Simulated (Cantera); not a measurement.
Source: NASA polynomial tables (part measured, part estimated), evaluated in Cantera. Values are per mole of reaction as written; species without (g) are pure solids or liquids, kept so even where they would boil at 1 bar.

Question: Between 300 and 950 K, where is each reaction favourable under standard conditions?
- 3 MgF2 + 2 N(g) = 3 Mg(g) + 2 NF3(g)

Answer: 
- 3 MgF2 + 2 N(g) = 3 Mg(g) + 2 NF3(g): ΔG° is 2459 kJ at 300 K and 2167 kJ at 950 K; it stays positive (K < 1). ΔH° is 2566 kJ and ΔS° 420 J/K at 950 K.
